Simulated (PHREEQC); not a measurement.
0.047 mol of Quartz (SiO2) reacts with 1 kg of water at 80 °C by the database's rate law, with 6.5 m² per mol, salt factor 1. O2 is buffered at 0.21 atm. CO2 is held at log p = -2.5 (atm). No other solid was allowed to form.

Base run: PHREEQC, ion-association model, phreeqc.dat. Each further column changes one thing. The table gives dissolved Si (mol/kgw).

| time (s) | base | surface area ten times larger | temperature from 80 to 95 °C |
|---|---|---|---|
| 20000 | 3.54e-8 | 3.54e-7 | 1.23e-7 |
| 50200 | 8.89e-8 | 8.88e-7 | 3.10e-7 |
| 126000 | 2.23e-7 | 2.23e-6 | 7.77e-7 |
| 317000 | 5.61e-7 | 5.58e-6 | 1.95e-6 |
| 796000 | 1.41e-6 | 1.39e-5 | 4.90e-6 |
| 1260000 | 2.23e-6 | 2.18e-5 | 7.74e-6 |
| 3170000 | 5.58e-6 | 5.31e-5 | 1.93e-5 |
| 7960000 | 1.39e-5 | 0.000123 | 4.75e-5 |
| 2.00e7 | 3.42e-5 | 0.000254 | 0.000113 |

Away from 25 °C the constants follow the database's enthalpies or fits; those with neither stay at their 25 °C values.
